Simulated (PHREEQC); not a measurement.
K2CO3 is added in steps, without added water, to 1 kg of water holding 23 mmol/kgw MgCl2, 0.041 mmol/kgw CO2 and 2.3 mmol/kgw MgSO4, at 25 °C. Oxygen is held at 0.21 atm. The system is closed to CO2. Solids allowed: Brucite, Magnesite, Epsomite. Others were left out.

Base run: PHREEQC, ion-association model, wateq4f.dat. Each further column changes one thing. The table gives pH.

```tsv
K2CO3 added (mol)	base	CO2 left out	MgCl2 replaced by KCl at the same molality	diluted 100-fold with water	no solid may form
0	5.37	6.66	5.41	6.55	5.37
0.003833	8.49	8.88	10.51	10.80	10.07
0.007667	8.56	8.95	10.81	10.95	10.28
0.0115	8.65	9.03	10.93	11.02	10.42
0.01342	8.71	9.08	10.97	11.05	10.48
0.01725	8.85	9.21	11.03	11.09	10.59
0.02108	9.09	9.41	11.07	11.12	10.67
0.02492	9.77	9.93	11.10	11.15	10.75
0.02875	10.68	10.71	11.13	11.17	10.81
0.03258	10.85	10.87	11.16	11.19	10.87
0.0345	10.91	10.92	11.17	11.20	10.89
0.03833	10.98	10.99	11.19	11.22	10.94
0.04217	11.03	11.04	11.20	11.23	10.97
0.046	11.07	11.08	11.22	11.25	11.01
```

 In at least one series the solution becomes supersaturated in solids that the run did not let form, among them Brucite, Magnesite.
